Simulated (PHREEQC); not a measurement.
0.014 g of hydrous ferric oxide (600 m²/g; 0.2 weak and 0.005 strong sites per Fe, Dzombak-Morel constants, diffuse double layer) in 1 kg of water with 0.005 mol/kgw of an inert sodium salt and 0.0076 mmol/kgw NaAsO2, at 25 °C; the pH is set by adding NaOH or the inert anion's acid. The system is closed to oxygen. The system is closed to CO2. Precipitation was switched off in this run.

Base run: PHREEQC, ion-association model, wateq4f.dat. Each further column changes one thing. The table gives As sorbed (%).

| pH | base | background salt from 0.005 to 0.0005 mol/kgw | oxide from 0.014 to 0.07 g/kgw |
|---|---|---|---|
| 4 | 74.5 | 80.7 | 94.8 |
| 4.5 | 78.8 | 82.2 | 95.8 |
| 5.5 | 82.2 | 83.1 | 96.5 |
| 6 | 82.8 | 83.2 | 96.7 |
| 7 | 83.1 | 83.1 | 96.7 |
| 7.5 | 82.9 | 82.9 | 96.7 |
| 8.5 | 80.1 | 80.3 | 96.0 |
| 9 | 74.3 | 74.7 | 94.4 |
| 10 | 39.0 | 40.3 | 77.3 |
| 10.5 | 18.4 | 19.5 | 53.5 |
| 11.5 | 1.9 | 2.1 | 8.9 |
| 12 | 0.4 | 0.5 | 2.0 |
